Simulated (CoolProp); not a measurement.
The fluid at 346.02 K and 5.75 MPa flows at 0.99 m/s in a round tube of 50 mm bore and 0.25 µm roughness, fully developed (64/Re and Nu = 3.66 if laminar; Colebrook and Gnielinski if turbulent). The same conditions are run with several fluids, on thermodynamics alone (safety and materials aside).

Values from CoolProp's reference Helmholtz-energy equation of state of each fluid (sulfur hexafluoride: Guder 2009; CHF3 (R23): Penoncello 2003; dry air: Lemmon 2000; R404A: Lemmon 2003; ethane: Bücker 2006). Blends and air are pseudo-pure fits.

| fluid | Reynolds number | Darcy friction factor | pressure drop (Pa/m) | heat-transfer coefficient (W/(m² K)) | mass flow (kg/h) |
|---|---|---|---|---|---|
| sulfur hexafluoride | 884000 | 0.0120 | 76.8 | 1430 | 4570 |
| CHF3 (R23) | 484000 | 0.0133 | 25.7 | 419 | 1380 |
| dry air | 132000 | 0.0170 | 9.60 | 145 | 403 |
| R404A | 540000 | 0.0131 | 105 | 1760 | 5750 |
| ethane | 314000 | 0.0144 | 12.5 | 465 | 620 |

Transport values come from each fluid's own correlations.
